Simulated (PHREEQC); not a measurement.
Part of a PHREEQC output (ion-association model, wateq4f.dat) (species under 1e-09 mol/kgw left out):

```
Initial solution 1.

-----------------------------Solution composition------------------------------

	Elements           Molality       Moles

	Cl                9.400e-03   9.400e-03
	K                 2.000e-03   2.000e-03
	P                 2.000e-03   2.000e-03
	Si                2.500e-05   2.500e-05

----------------------------Description of solution----------------------------

                                       pH  =   2.116      Charge balance
                                       pe  =   4.000
                        Activity of water  =   1.000
                 Ionic strength (mol/kgw)  =   1.039e-02
                       Mass of water (kg)  =   1.000e+00
                 Total alkalinity (eq/kg)  =  -9.400e-03
                       Temperature (°C)  =  25.00
                  Electrical balance (eq)  =   1.944e-16
 Percent error, 100*(Cat-|An|)/(Cat+|An|)  =   0.00
                               Iterations  =  10
                                  Total H  = 1.110259e+02
                                  Total O  = 5.551432e+01

----------------------------Distribution of species----------------------------

                                               Log       Log       Log    mole V
   Species          Molality    Activity  Molality  Activity     Gamma  cm³/mol

   H+              8.392e-03   7.655e-03    -2.076    -2.116    -0.040      0.00
   H2O             5.551e+01   9.996e-01     1.744    -0.000     0.000     18.07
Cl            9.400e-03
   Cl-             9.400e-03   8.448e-03    -2.027    -2.073    -0.046     (0)
K             2.000e-03
   K+              2.000e-03   1.797e-03    -2.699    -2.745    -0.046     (0)
P             2.000e-03
   H3PO4           1.008e-03   1.010e-03    -2.997    -2.996     0.001     (0)
   H2PO4-          9.921e-04   8.965e-04    -3.003    -3.047    -0.044     (0)
   HPO4-2          1.096e-08   7.271e-09    -7.960    -8.138    -0.178     (0)
Si            2.500e-05
   H4SiO4          2.500e-05   2.506e-05    -4.602    -4.601     0.001     (0)

------------------------------Saturation indices-------------------------------

  Phase               SI** log IAP   log K(298 K,   1 atm)

  Chalcedony       -1.05     -4.60   -3.55  SiO2
  Cristobalite     -1.01     -4.60   -3.59  SiO2
  H2(g)           -12.23    -15.38   -3.15  H2
  H2O(g)           -1.51     -0.00    1.51  H2O
  O2(g)           -58.72    -61.62   -2.89  O2
  Quartz           -0.62     -4.60   -3.98  SiO2
  Silicagel        -1.58     -4.60   -3.02  SiO2
  SiO2(a)          -1.89     -4.60   -2.71  SiO2

**For a gas, SI = log10(fugacity). Fugacity = pressure * phi / 1 atm.
  For ideal gases, phi = 1.
```

**Question.** What share of the P does its main species hold, and what mean charge does dissolved P carry?

**Answer.** H3PO4 holds 50 % of the P; over all its species the charge per P is -0.50.

No solid was allowed to form. H3PO4, which wateq4f.dat lacks, is added to it with the constant of phreeqc.dat. Rows of some solids may be left out of the saturation table. The pe isn't typed and stays at its default of 4, so the indices of metals, sulfur and redox gases mean little.
